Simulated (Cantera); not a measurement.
Cantera run:

```python
import numpy as np
import cantera as ct

gas_names = """
    C CCL CCL2 CCL3 CCL4 CH CHCL CHCL3 CH2 CH2CL2 CH3 CH3CL CH4 C2 C2CL2 C2CL4 C2CL6 C2H C2HCL
    C2H2,acetylene C2H2,vinylidene C2H3,vinyl C2H4 C2H5 C2H6 C3 C3H3,propargyl C3H4,allene C3H4,propyne
    C3H4,cyclo- C3H5,allyl C3H6,propylene C3H6,cyclo- C3H7,n-propyl C3H7,i-propyl C3H8 C4 C4H2
    C4H4,1,3-cyclo- C4H6,butadiene C4H6,2-butyne C4H6,cyclo- C4H8,1-butene C4H8,cis2-buten
    C4H8,tr2-butene C4H8,isobutene C4H8,cyclo- C4H9,n-butyl C4H9,i-butyl C4H9,s-butyl C4H9,t-butyl
    C4H10,isobutane C4H10,n-butane C5 C5H6,1,3cyclo- C5H8,cyclo- C5H10,1-pentene C5H10,cyclo-
    C5H11,pentyl C5H11,t-pentyl C5H12,n-pentane C5H12,i-pentane CH3C(CH3)2CH3 C6H2 C6H5,phenyl C6H6
    C6H10,cyclo- C6H12,1-hexene C6H12,cyclo- C6H13,n-hexyl C7H7,benzyl C7H8 C7H14,1-heptene
    C7H15,n-heptyl C7H16,n-heptane C8H8,styrene C8H10,ethylbenz C8H16,1-octene C8H17,n-octyl
    C8H18,isooctane C8H18,n-octane C9H19,n-nonyl C10H8,naphthale C10H21,n-decyl C12H9,o-bipheny
    C12H10,bipheny CL CL2 H HCL H2
""".split()
cond_names = """
    C(gr) C6H6(L) C7H8(L) C8H18(L),n-octa
""".split()


def load(file, names, dense=False):
    # The tables refer to 1 bar. Condensed volumes are neglected.
    table = {s.name: s for s in ct.Species.list_from_file(file)}
    out = []
    for n in names:
        d = dict(table[n].input_data)
        d["thermo"] = dict(d["thermo"], **{"reference-pressure": 1e5})
        if dense:
            d["equation-of-state"] = {"model": "constant-volume", "density": "1e6 g/cm^3"}
        out.append(ct.Species.from_dict(d))
    return out


gas = ct.Solution(thermo="ideal-gas", species=load("nasa_gas.yaml", gas_names))
cond = {s.name: ct.Solution(thermo="fixed-stoichiometry", species=[s], name=s.name)
        for s in load("nasa_condensed.yaml", cond_names, dense=True)}
atoms = {
    'CH3Cl': {'C': 1, 'H': 3, 'CL': 1},
    'HCl': {'H': 1, 'CL': 1},
}
top_T = {'C(gr)': 4500}  # K; cautious upper limits of use, not melting points


def equilibrate(T, P, feed):
    n = {}
    for name, mol in feed.items():
        for a, k in atoms[name].items():
            n[a] = n.get(a, 0.0) + k * mol
    gas.TPX = T, P, n
    mass = sum(n.values()) * gas.mean_molecular_weight
    gas.equilibrate("TP")
    valid = [c for c in cond.values() if c.min_temp <= T <= top_T.get(c.name, c.max_temp)]
    mix = ct.Mixture([(gas, mass / gas.mean_molecular_weight)] + [(c, 0.0) for c in valid])
    mix.T, mix.P = T, P
    mix.equilibrate("TP", solver="vcs", rtol=1e-11, max_steps=5000)
    return mix


results = []
feed = {'CH3Cl': 1, 'HCl': 0.15}  # mol
T = 3175  # K
P = 7.9  # Pa
mix = equilibrate(T, P, feed)
results.append((T, P, feed, dict(zip(mix.species_names, mix.species_moles))))
print(gas.report(threshold=1e-05))
for i in range(1, mix.n_phases):
    print(f"{mix.phase(i).name:16s} {mix.phase_moles(i):12.5e} mol")
```

It prints:

```
       temperature   3175 K
          pressure   7.9 Pa
           density   3.2065e-06 kg/m^3
  mean mol. weight   10.715 kg/kmol
   phase of matter   gas

                          1 kg             1 kmol
                     ---------------   ---------------
          enthalpy        3.2423e+07         3.474e+08  J
   internal energy        2.9959e+07        3.2101e+08  J
           entropy             25326        2.7136e+05  J/K
    Gibbs function       -4.7987e+07       -5.1417e+08  J
 heat capacity c_p            1987.9             21300  J/K
 heat capacity c_v            1211.9             12985  J/K

                      mass frac. Y      mole frac. X     chem. pot. / RT
                     ---------------   ---------------   ---------------
                 C           0.18677           0.16662           -6.7608
                CH         1.255e-05        1.0329e-05           -25.902
                C2          0.015705         0.0070052           -13.522
               C2H        8.9329e-05         3.824e-05           -32.663
                C3          0.012076         0.0035909           -20.282
                CL           0.72784           0.21999           -30.136
                 H          0.056643            0.6021           -19.141
               HCL        0.00076658        0.00022529           -49.277
                H2        7.8208e-05        0.00041567           -38.282
     [  +82 minor]        1.5059e-05        3.3486e-06

C(gr)             0.00000e+00 mol
```

Method: chemical equilibrium by Gibbs-energy minimisation in Cantera with the NASA 1993 tables (ideal gas, pure condensed phases).
